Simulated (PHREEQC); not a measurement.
# Acid rinse or clean: an equilibrium model

Solution (20 °C): 0.0017 mol/kgw HF, 0.021 mol/kgw CaCl2 and 0.0052 mol/kgw MnSO4. Closed to the air; pH follows from the charge balance.

Equilibrium calculation in PHREEQC: ion-association model, wateq4f.dat.

Q: Give the saturation index SI = log(IAP/K) of Fluorite (CaF2), Gypsum (CaSO4:2H2O), before anything precipitates. Which could form?

A: Fluorite +2.28; Gypsum -0.43. Supersaturated: Fluorite. (pH 3.13.)
